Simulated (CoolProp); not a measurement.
A simple Rankine cycle with diethyl ether: condensing at 333.15 K, boiler at 2.99 MPa, turbine inlet 494 K, turbine efficiency 0.9, pump efficiency 0.8, no recuperator. Each further row changes one setting.

Model: reference Helmholtz-energy equation of state, Thol 2014, in CoolProp.

```csv
case,thermal efficiency (%),net work (kJ/kg),heat in (kJ/kg),turbine exit temperature (K),volume ratio over the turbine
as stated,16.2,97.4,603,420.5,14.8
turbine inlet 514 K,16.0,105,656,442.6,14.1
condensing temperature 325.15 K,17.2,107,622,415.1,18.8
boiler pressure 2.09 MPa,14.4,90.1,626,435.4,9.45
turbine efficiency 0.8,14.3,86.0,603,426.0,15.0
```
